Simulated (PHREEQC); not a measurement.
PHREEQC input (Pitzer model, pitzer.dat):

```
SOLUTION 1
  temp 25
  units mol/kgw
  pH 7 charge
  Cl 1.8
  K 5.5
  Br 3.7
  C(4) 1 CO2(g) -3.4
END
```

Output (species under 1e-12 mol/kgw left out):

```
Initial solution 1.

-----------------------------Solution composition------------------------------

	Elements           Molality       Moles

	Br                3.700e+00   3.700e+00
	C(4)              1.003e-05   1.003e-05  Equilibrium with CO2(g)
	Cl                1.800e+00   1.800e+00
	K                 5.500e+00   5.500e+00

----------------------------Description of solution----------------------------

                                       pH  =   5.290      Charge balance
                                       pe  =   4.000
    Specific Conductance (µS/cm,  25°C)  = 282614
                        Density (g/cm³)  =   1.31080
                               Volume (L)  =   1.20118
                        Activity of water  =   0.816
                 Ionic strength (mol/kgw)  =   5.500e+00
                       Mass of water (kg)  =   1.000e+00
                 Total alkalinity (eq/kg)  =  -4.072e-16
                       Total CO2 (mol/kg)  =   1.003e-05
                       Temperature (°C)  =  25.00
                  Electrical balance (eq)  =   9.483e-14
 Percent error, 100*(Cat-|An|)/(Cat+|An|)  =   0.00
                               Iterations  =  23
                         Gamma iterations  =   5
                      Osmotic coefficient  =   1.02305
                         Density of water  =   0.99704
                                  Total H  = 1.110124e+02
                                  Total O  = 5.550624e+01

----------------------------Distribution of species----------------------------

                                                    MacInnes  MacInnes
                                MacInnes       Log       Log       Log    mole V
   Species          Molality    Activity  Molality  Activity     Gamma  cm³/mol

   H+              2.166e-06   5.129e-06    -5.664    -5.290     0.374      0.00
   OH-             2.328e-09   1.611e-09    -8.633    -8.793    -0.160      4.06
   H2O             5.551e+01   8.165e-01     1.744    -0.088     0.000     18.07
Br            3.700e+00
   Br-             3.700e+00   2.391e+00     0.568     0.379    -0.190     26.14
C(4)          1.003e-05
   CO2             7.871e-06   1.355e-05    -5.104    -4.868     0.236     34.43
   HCO3-           2.163e-06   9.825e-07    -5.665    -6.008    -0.343     36.02
   CO3-2           1.194e-10   8.772e-12    -9.923   -11.057    -1.134      8.07
Cl            1.800e+00
   Cl-             1.800e+00   1.084e+00     0.255     0.035    -0.220     20.02
K             5.500e+00
   K+              5.500e+00   3.393e+00     0.740     0.531    -0.210     11.91

------------------------------Saturation indices-------------------------------

  Phase               SI** log IAP   log K(298 K,   1 atm)

  CO2(g)           -3.40     -4.87   -1.47  CO2	 Pressure   0.0 atm, phi 1.000
  H2O(g)           -1.59     -0.09    1.50  H2O
  Kalicinite       -5.88    -15.82   -9.94  KHCO3
  Sylvite          -0.34      0.57    0.90  KCl

**For a gas, SI = log10(fugacity). Fugacity = pressure * phi / 1 atm.
  For ideal gases, phi = 1.
```

No solid was allowed to form. In brines, pH and single-ion activities rest on the MacInnes convention. Rows of some solids may be left out of the saturation table. The pe isn't typed and stays at its default of 4, so the indices of metals, sulfur and redox gases mean little.
